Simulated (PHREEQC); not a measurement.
Part of a PHREEQC output (Pitzer model, pitzer.dat) (species under 1e-09 mol/kgw left out):

```
Initial solution 1.

-----------------------------Solution composition------------------------------

	Elements           Molality       Moles

	Li                5.500e-02   5.500e-02
	Na                1.060e-04   1.060e-04
	Si                5.300e-05   5.300e-05

----------------------------Description of solution----------------------------

                                       pH  =  12.634      Charge balance
                                       pe  =   4.000
    Specific Conductance (µS/cm,  25°C)  = 11275
                        Density (g/cm³)  =   0.99864
                               Volume (L)  =   1.00269
                        Activity of water  =   0.998
                 Ionic strength (mol/kgw)  =   5.513e-02
                       Mass of water (kg)  =   1.000e+00
                 Total alkalinity (eq/kg)  =   5.511e-02
                       Temperature (°C)  =  25.00
                  Electrical balance (eq)  =  -6.264e-13
 Percent error, 100*(Cat-|An|)/(Cat+|An|)  =  -0.00
                               Iterations  =  15
                         Gamma iterations  =   3
                      Osmotic coefficient  =   0.93391
                         Density of water  =   0.99704
                                  Total H  = 1.110676e+02
                                  Total O  = 5.556146e+01

----------------------------Distribution of species----------------------------

                                                    MacInnes  MacInnes
                                MacInnes       Log       Log       Log    mole V
   Species          Molality    Activity  Molality  Activity     Gamma  cm³/mol

   OH-             5.503e-02   4.351e-02    -1.259    -1.361    -0.102     -3.86
   H2O             5.551e+01   9.981e-01     1.744    -0.001     0.000     18.07
Li            5.500e-02
   Li+             5.500e-02   4.467e-02    -1.260    -1.350    -0.090     -1.22
Na            1.060e-04
   Na+             1.060e-04   8.757e-05    -3.975    -4.058    -0.083     -1.20
Si            5.300e-05
   H3SiO4-         3.237e-05   2.526e-05    -4.490    -4.598    -0.108     28.17
   H2SiO4-2        2.059e-05   7.399e-06    -4.686    -5.131    -0.445     (0)
   H4SiO4          3.915e-08   3.977e-08    -7.407    -7.400     0.007     52.08

------------------------------Saturation indices-------------------------------

  Phase               SI** log IAP   log K(298 K,   1 atm)

  Chalcedony       -3.85     -7.40   -3.55  SiO2
  H2O(g)           -1.50     -0.00    1.50  H2O
  Quartz           -3.42     -7.40   -3.98  SiO2
  SiO2(a)          -4.74     -7.40   -2.66  SiO2

**For a gas, SI = log10(fugacity). Fugacity = pressure * phi / 1 atm.
  For ideal gases, phi = 1.
```

### Question
What share of the Si does its main species hold, and what mean charge does dissolved Si carry?

### Answer
H3SiO4- holds 61 % of the Si; over all its species the charge per Si is -1.39.

This is a speciation only: nothing precipitates in the calculation. Species that the database lacks are ignored. Rows of some solids may be left out of the saturation table. The pe isn't typed and stays at its default of 4, so the indices of metals, sulfur and redox gases mean little.
